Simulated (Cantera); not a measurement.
Standard-state values (1 bar) from the NASA 1993 polynomials, evaluated with Cantera. Values are per mole of reaction as written; species without (g) are pure solids or liquids, kept so even where they would boil at 1 bar.

2 H(g) + 2 Li2O → H2O2(g) + 4 Li

```json
[
 {"T (K)": "675", "ΔH° (kJ)": "___", "ΔS° (J/K)": "___", "ΔG° (kJ)": "___", "log10 K": "___", "condensed phases": "Li2O(s), Li(l)"},
 {"T (K)": "825", "ΔH° (kJ)": "628.2", "ΔS° (J/K)": "56.5", "ΔG° (kJ)": "581.5", "log10 K": "-36.82", "condensed phases": "Li2O(s), Li(l)"},
 {"T (K)": "975", "ΔH° (kJ)": "623.3", "ΔS° (J/K)": "51.2", "ΔG° (kJ)": "573.5", "log10 K": "-30.72", "condensed phases": "Li2O(s), Li(l)"},
 {"T (K)": "1125", "ΔH° (kJ)": "616.9", "ΔS° (J/K)": "45.9", "ΔG° (kJ)": "565.3", "log10 K": "-26.25", "condensed phases": "Li2O(s), Li(l)"},
 {"T (K)": "1275", "ΔH° (kJ)": "610.5", "ΔS° (J/K)": "40.5", "ΔG° (kJ)": "558.9", "log10 K": "-22.90", "condensed phases": "Li2O(s), Li(l)"},
 {"T (K)": "1425", "ΔH° (kJ)": "603.5", "ΔS° (J/K)": "35.3", "ΔG° (kJ)": "553.2", "log10 K": "-20.28", "condensed phases": "Li2O(s), Li(l)"},
 {"T (K)": "1575", "ΔH° (kJ)": "___", "ΔS° (J/K)": "___", "ΔG° (kJ)": "___", "log10 K": "___", "condensed phases": "Li2O(s), Li(l)"},
 {"T (K)": "1725", "ΔH° (kJ)": "___", "ΔS° (J/K)": "___", "ΔG° (kJ)": "___", "log10 K": "___", "condensed phases": "Li2O(s), Li(l)"},
 {"T (K)": "1875", "ΔH° (kJ)": "465.1", "ΔS° (J/K)": "-41.2", "ΔG° (kJ)": "542.4", "log10 K": "-15.11", "condensed phases": "Li2O(l), Li(l)"}
]
```

Task: What belongs in the gaps?

Result: 
- 675, ΔH° (kJ): 632.0
- 675, ΔS° (J/K): 61.7
- 675, ΔG° (kJ): 590.4
- 675, log10 K: -45.69
- 1575, ΔH° (kJ): 596.4
- 1575, ΔS° (J/K): 30.6
- 1575, ΔG° (kJ): 548.2
- 1575, log10 K: -18.18
- 1725, ΔH° (kJ): 589.3
- 1725, ΔS° (J/K): 26.3
- 1725, ΔG° (kJ): 544.0
- 1725, log10 K: -16.47
